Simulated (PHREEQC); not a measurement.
Predominance of As at 25 °C: total As 0.003 mol/kgw, in an inert sodium salt; pH is set by adding NaOH or an inert acid, and the ionic strength runs from 0.019 to 0.17 mol/kgw over the map. No CO2 enters from the air. The second axis is pe, inside the stability field of water, with full redox equilibrium. Solids allowed: Arsenolite, As_native. Others were left out.  Each point names the form that holds most of the As.

The numbers come from PHREEQC with the ion-association model, wateq4f.dat.

### Question
Which form predominates at each of these points? (1) pH 1, pe 16 (Eh 0.95 V); (2) pH 3, pe -1 (Eh -0.06 V); (3) pH 13, pe 5 (Eh 0.30 V); (4) pH 5, pe 6 (Eh 0.35 V); (5) pH 2, pe 0 (Eh 0.00 V); (6) pH 1, pe 15 (Eh 0.89 V); (7) pH 5, pe 1 (Eh 0.06 V).

### Answer
(1) H3AsO4 (aq); (2) As_native (solid); (3) AsO4-3; (4) H2AsO4-; (5) As_native (solid); (6) H3AsO4 (aq); (7) H3AsO3 (aq).

Phases and species missing from the database can't appear, and slow reactions may keep a real system off this map.
